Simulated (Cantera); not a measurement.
Source: NASA polynomial tables (part measured, part estimated), evaluated in Cantera. Values are per mole of reaction as written; species without (g) are pure solids or liquids, kept so even where they would boil at 1 bar.

Q: Between 548 and 898 K, where is each reaction favourable under standard conditions?
- H(g) + CsOH ⇌ Cs + H₂O(g)

A: 
- H(g) + CsOH ⇌ Cs + H₂O(g): ΔG° is -75 kJ at 548 K and -81 kJ at 898 K; it stays negative (K > 1). ΔH° is -73 kJ and ΔS° 8 J/K at 898 K.
